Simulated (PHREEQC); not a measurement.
A solution holds 0.0024 mol/kgw NH4Cl and 0.051 mol/kgw Na2HPO4, at 70 °C. It is in equilibrium with CO2 at log p = -1 (atm). Otherwise closed; pH follows from the charge balance.

The numbers come from PHREEQC with the ion-association model, phreeqc.dat.

```json
[
 {"quantity": "pH", "before": "7.14", "after": "4.57"},
 {"quantity": "ionic strength (mol/kgw)", "before": "0.137", "after": "0.00243"},
 {"quantity": "HCO3- (mol/kgw)", "before": "0.0128", "after": "2.76e-5"},
 {"quantity": "NH4+ (mol/kgw)", "before": "0.00222", "after": "0.00240"},
 {"quantity": "CO2 (mol/kgw)", "before": "0.00138", "after": "0.00142"},
 {"quantity": "NH3 (mol/kgw)", "before": "0.000183", "after": "7.45e-7"}
]
```

**Question.** What was changed between the two runs?
A) diluted 2-fold with water
B) temperature from 70 to 35 °C
C) 0.01 mol/kgw KOH added
D) Na2HPO4 left out
E) Na2HPO4 replaced by NaF at the same molality

**Answer.** D, Na2HPO4 left out

Precipitation was switched off in this run. Away from 25 °C the constants follow the database's enthalpies or fits; those with neither stay at their 25 °C values.
